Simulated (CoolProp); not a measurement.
A single-stage vapour-compression cycle with the fluid: evaporating at 208.15 K (dew point), condensing at 261.15 K (bubble point), superheat 5 K, subcooling 8 K, compressor efficiency 0.65, no pressure losses. The same conditions are run with several fluids, on thermodynamics alone (safety and materials aside).

Values from CoolProp's reference Helmholtz-energy equation of state of each fluid (CHF3 (R23): Penoncello 2003; R125: Lemmon 2005; propylene: Lemmon 2013; R115: Lemmon 2016; C2F6 (R116): Lemmon 2006; fluoroethane (R161): Wu 2012).

```csv
fluid,cooling COP,pressure ratio,discharge temperature (K),refrigerating effect (kJ/kg),volumetric capacity (kJ/m³)
CHF3 (R23),1.98,7.19,342.4,167,1750
R125,2.12,11.0,…,125,353
propylene,2.17,9.41,333.3,364,375
R115,2.11,11.0,287.4,95.6,…
C2F6 (R116),1.84,…,279.3,…,1080
fluoroethane (R161),2.16,…,358.1,370,240
```

Q: What belongs in the gaps?

A: 
- R125, discharge temperature (K): 301.0
- R115, volumetric capacity (kJ/m³): 229
- C2F6 (R116), pressure ratio: 6.81
- C2F6 (R116), refrigerating effect (kJ/kg): 66.6
- fluoroethane (R161), pressure ratio: 12.2
